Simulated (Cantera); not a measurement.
Cantera with NASA thermochemical tables; ideal gases at 1 bar, condensed phases pure. Values are per mole of reaction as written; species without (g) are pure solids or liquids, kept so even where they would boil at 1 bar.

O2(g) + 2 Cs(g) + 2 H(g) ⇌ 2 CsOH, with ΔH° = -1422.4 kJ and ΔS° = -588.2 J/K at 300 K.

**Question.** How far is the shortcut ΔG° ≈ ΔH°(300 K) − T·ΔS°(300 K) from the full temperature-dependent value at 673, 748, 823, 898, 973, 1048, 1123 K?

**Answer.** 
```json
[
 {"T (K)": "673", "shortcut (kJ)": "-1026.6", "full (kJ)": "-1040.2", "difference (kJ)": "13.7", "difference in log10 K": "-1.06", "condensed phases": "CsOH(l)"},
 {"T (K)": "748", "shortcut (kJ)": "-982.5", "full (kJ)": "-1002.3", "difference (kJ)": "19.8", "difference in log10 K": "-1.38", "condensed phases": "CsOH(l)"},
 {"T (K)": "823", "shortcut (kJ)": "-938.3", "full (kJ)": "-964.7", "difference (kJ)": "26.3", "difference in log10 K": "-1.67", "condensed phases": "CsOH(l)"},
 {"T (K)": "898", "shortcut (kJ)": "-894.2", "full (kJ)": "-927.4", "difference (kJ)": "33.1", "difference in log10 K": "-1.93", "condensed phases": "CsOH(l)"},
 {"T (K)": "973", "shortcut (kJ)": "-850.1", "full (kJ)": "-890.4", "difference (kJ)": "40.2", "difference in log10 K": "-2.16", "condensed phases": "CsOH(l)"},
 {"T (K)": "1048", "shortcut (kJ)": "-806.0", "full (kJ)": "-853.6", "difference (kJ)": "47.6", "difference in log10 K": "-2.37", "condensed phases": "CsOH(l)"},
 {"T (K)": "1123", "shortcut (kJ)": "-761.9", "full (kJ)": "-817.1", "difference (kJ)": "55.2", "difference in log10 K": "-2.57", "condensed phases": "CsOH(l)"}
]
```
The shortcut ignores heat capacities and the phase changes listed.
